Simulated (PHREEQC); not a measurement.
A made-up water analysis in mg/kgw, 25 °C, pH 7.67, pe 2.6: Na 102; K 1.66; Ca 215; Mg 38.9; Cl 327; S(6) as SO4 202; Alkalinity as HCO3 316; F 0.323; Zn 24.1; B 0.16; Mn(2) 0.676; Si as SiO2 0.22; Fe(2) 14.7.

Valence states are taken as typed.

All values are PHREEQC results (ion-association model, phreeqc.dat), not measurements.

Question: Give the saturation index SI = log(IAP/K) of Siderite (FeCO3), Pyrochroite (Mn(OH)2), before anything precipitates. Which could form?

Answer: Siderite +1.81; Pyrochroite -5.25. Supersaturated: Siderite. (pH 7.67.)

SiF6-2 is the database's only silicon fluoride. Real BF4- forms and hydrolyses slowly; the run takes it at equilibrium. Fluoro complexes past AlF4- and FeF3 are missing from the database. The database's zinc carbonate complexes are estimates, stronger than later reviews accept.

A positive SI says that a solid can form, not how fast.
